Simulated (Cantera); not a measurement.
An adiabatic, constant-volume homogeneous reactor starts with 5.69 % C2H4, 19.8 % O2, 74.5 % N2, equivalence ratio 0.86, at 1498 K and 4.84 atm.

Cantera simulation using GRI-Mech 3.0 (53 species, 325 reactions); the numbers are that mechanism's predictions, not measurements. GRI-Mech 3.0 was tuned for natural gas; its chemistry of ethylene as a main component is partial and can be far from experiment. Above 3000 K some thermodynamic fits are extrapolated.

One state of this run: T (K) = 3076; P (bar) = 10.5; x C2H4 = <1e-12; x O2 = 0.0354; x C2H = <1e-12; x H2 = 0.00831; x C2H2 = <1e-12. x: mole fraction; the columns are a selection and need not sum to one.

Problem. Which value of t (s) does it belong to?
(A) 1.17e-5
(B) 0.00555
(C) 1.00e-6
(D) 3.43e-6

Solution. B, 0.00555
